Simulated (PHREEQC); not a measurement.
PHREEQC input (ion-association model, phreeqc.dat):

```
SOLUTION 1
  temp 25
  units mol/kgw
  pH 7 charge
  Na 0.19
  C(4) 1 CO2(g) -3.4
END
```

Output:

```
Initial solution 1.

-----------------------------Solution composition------------------------------

	Elements           Molality       Moles

	C(4)              1.215e-01   1.215e-01  Equilibrium with CO2(g)
	Na                1.900e-01   1.900e-01

----------------------------Description of solution----------------------------

                                       pH  =   9.801      Charge balance
                                       pe  =   4.000
    Specific Conductance (µS/cm,  25°C)  = 11712
                        Density (g/cm³)  =   1.00769
                               Volume (L)  =   1.00399
                        Activity of water  =   0.995
                 Ionic strength (mol/kgw)  =   1.908e-01
                       Mass of water (kg)  =   1.000e+00
                 Total alkalinity (eq/kg)  =   1.900e-01
                       Total CO2 (mol/kg)  =   1.215e-01
                       Temperature (°C)  =  25.00
                  Electrical balance (eq)  =  -6.442e-10
 Percent error, 100*(Cat-|An|)/(Cat+|An|)  =  -0.00
                               Iterations  =   7
                                  Total H  = 1.110656e+02
                                  Total O  = 5.587079e+01

----------------------------Distribution of species----------------------------

                                               Log       Log       Log    mole V
   Species          Molality    Activity  Molality  Activity     Gamma  cm³/mol

   OH-             8.973e-05   6.377e-05    -4.047    -4.195    -0.148     -3.52
   H+              1.976e-10   1.580e-10    -9.704    -9.801    -0.097      0.00
   H2O             5.551e+01   9.953e-01     1.744    -0.002     0.000     18.07
C(4)          1.215e-01
   HCO3-           5.069e-02   3.796e-02    -1.295    -1.421    -0.126     25.50
   CO3-2           3.582e-02   1.127e-02    -1.446    -1.948    -0.502     -3.65
   NaCO3-          3.261e-02   2.440e-02    -1.487    -1.613    -0.126      0.24
   NaHCO3          2.376e-03   2.482e-03    -2.624    -2.605     0.019      1.80
   CO2             1.296e-05   1.355e-05    -4.887    -4.868     0.019     34.43
   (CO2)2          3.224e-12   3.368e-12   -11.492   -11.473     0.019     68.87
H(0)          3.381e-31
   H2              1.691e-31   1.766e-31   -30.772   -30.753     0.019     28.61
Na            1.900e-01
   Na+             1.550e-01   1.163e-01    -0.810    -0.935    -0.125     -0.94
   NaCO3-          3.261e-02   2.440e-02    -1.487    -1.613    -0.126      0.24
   NaHCO3          2.376e-03   2.482e-03    -2.624    -2.605     0.019      1.80
   NaOH            7.097e-16   7.416e-16   -15.149   -15.130     0.019     (0)
O(0)          2.533e-31
   O2              1.267e-31   1.323e-31   -30.897   -30.878     0.019     30.40

------------------------------Saturation indices-------------------------------

  Phase               SI** log IAP   log K(298 K,   1 atm)

  CO2(g)           -3.40     -4.87   -1.47  CO2	 Pressure   0.0 atm, phi 1.000
  H2(g)           -27.65    -30.75   -3.10  H2
  H2O(g)           -1.50     -0.00    1.50  H2O
  O2(g)           -27.99    -30.88   -2.89  O2

**For a gas, SI = log10(fugacity). Fugacity = pressure * phi / 1 atm.
  For ideal gases, phi = 1.
```

Precipitation was switched off in this run. Species that the database lacks are ignored. Rows of some solids may be left out of the saturation table. The pe isn't typed and stays at its default of 4, so the indices of metals, sulfur and redox gases mean little.
